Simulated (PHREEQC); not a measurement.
A solution holds 0.36 mol H3BO3 and 0.59 mol Na2SO4 per kg of water, at 25 °C. Closed to the air; pH follows from the charge balance.

Model: Pitzer model, pitzer.dat, run in PHREEQC.

### Question
Give the saturation index SI = log(IAP/K) of Thenardite (Na2SO4), NaBO2:4H2O (NaBO2:4H2O), Mirabilite (Na2SO4:10H2O), before anything precipitates. Which could form?

### Answer
Thenardite -1.63; NaBO2:4H2O -5.72; Mirabilite -0.81. All of them are undersaturated. (pH 4.63.)

In brines, pH and single-ion activities rest on the MacInnes convention.
